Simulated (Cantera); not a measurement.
## Thermodynamics of nitride etching, feed Si3N4 + O2

A closed system holds: 1 mol Si3N4, a varied amount of O2, held at 0.0270 bar.

Equilibrium computed with Cantera from the NASA thermochemical tables; the gas is ideal and each condensed phase is pure. Candidate condensed phases: Si, SiO2, Si2N2O, Si3N4; 16 gas species. Mutual solubility and eutectic melting of coexisting phases are not modelled. The tables hold silica as quartz up to 1696 K and as liquid above; real silica turns to tridymite and cristobalite and melts near 1996 K. Rates play no part.

Stable condensed phases:

```
T in K \ n(O2) in mol
         0.32 0.63  1.2  2.4  4.8  9.5   19
   1950     A    A    A    B    B    B    B
   1875     C    C    D    B    B    B    B
   1800     E    E    F    F    B    B    B
   1725     E    E    F    F    B    B    B
   1650     E    E    F    F    B    B    B
   1575     E    E    F    F    B    B    B
   1500     E    E    F    F    B    B    B
   1425     E    E    F    F    B    B    B
   1350     E    E    F    F    B    B    B
   1275     E    E    F    F    B    B    B
   1200     E    E    F    F    B    B    B
   1125     E    E    F    F    B    B    B
   1050     E    E    F    F    B    B    B
    975     E    E    F    F    B    B    B
```

A: Si; B: SiO2; C: Si + Si2N2O; D: Si2N2O; E: Si2N2O + Si3N4; F: SiO2 + Si2N2O.
